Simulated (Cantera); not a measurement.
**Adiabatic ignition**

An adiabatic, constant-pressure homogeneous reactor starts with CH₄ : C₂H₆ : O₂ : N₂ : H₂O = 1 : 0.28 : 3.27 : 12.3 : 1.4 (molar parts), at 1375 K and 18800 Torr.

Detailed kinetics in Cantera: GRI-Mech 3.0 (53 species, 325 reactions). The pressure lies above the range GRI-Mech 3.0 was tuned for (to about 10 atm).

| t (s) | T (K) | x CH₄ | x C₂H₆ | x O₂ | x CH₂CO | x NO | x H₂O₂ | x O |
|---|---|---|---|---|---|---|---|---|
| 4.00e-6 | 1375 | 0.0548 | 0.0153 | 0.179 | 4.17e-10 | <1e-12 | 3.33e-7 | 8.68e-9 |
| 9.10e-6 | 1375 | 0.0548 | 0.0153 | 0.179 | 1.41e-8 | <1e-12 | 2.73e-6 | 2.54e-8 |
| 2.07e-5 | 1377 | 0.0544 | 0.0148 | 0.179 | 1.15e-6 | <1e-12 | 2.62e-5 | 1.34e-7 |
| 4.72e-5 | 1490 | 0.0431 | 0.00619 | 0.160 | 0.000628 | 1.26e-10 | 0.000195 | 5.31e-6 |
| 0.000107 | 2762 | <1e-12 | <1e-12 | 0.0208 | <1e-12 | 0.00150 | 1.83e-6 | 0.00135 |
| 0.000244 | 2757 | <1e-12 | <1e-12 | 0.0195 | <1e-12 | 0.00449 | 1.75e-6 | 0.00128 |
| 0.000556 | 2751 | <1e-12 | <1e-12 | 0.0181 | <1e-12 | 0.00772 | 1.67e-6 | 0.00121 |
| 0.00126 | 2748 | <1e-12 | <1e-12 | 0.0176 | <1e-12 | 0.00897 | 1.64e-6 | 0.00118 |
| 0.00288 | 2748 | <1e-12 | <1e-12 | 0.0175 | <1e-12 | 0.00904 | 1.64e-6 | 0.00117 |
| 0.00655 | 2748 | <1e-12 | <1e-12 | 0.0175 | <1e-12 | 0.00904 | 1.64e-6 | 0.00117 |
| 0.0149 | 2748 | <1e-12 | <1e-12 | 0.0175 | <1e-12 | 0.00904 | 1.64e-6 | 0.00117 |
| 0.0339 | 2748 | <1e-12 | <1e-12 | 0.0175 | <1e-12 | 0.00904 | 1.64e-6 | 0.00117 |
| 0.0772 | 2748 | <1e-12 | <1e-12 | 0.0175 | <1e-12 | 0.00904 | 1.64e-6 | 0.00117 |
| 0.176 | 2748 | <1e-12 | <1e-12 | 0.0175 | <1e-12 | 0.00904 | 1.64e-6 | 0.00117 |
| 0.400 | 2748 | <1e-12 | <1e-12 | 0.0175 | <1e-12 | 0.00904 | 1.64e-6 | 0.00117 |
x: mole fraction; the columns are a selection and need not sum to one.

```json
{
  "time_of_steepest_temperature_rise": "54.4 µs",
  "temperature at 0.400 s": "2748 K",
  "equilibrium_temperature": "2748 K",
  "x(CH₄) at 0.400 s": "<1e-12 (gas-phase equilibrium <1e-12)",
  "x(C₂H₆) at 0.400 s": "<1e-12 (gas-phase equilibrium <1e-12)",
  "x(O₂) at 0.400 s": "0.0175 (gas-phase equilibrium 0.0175)"
}
```
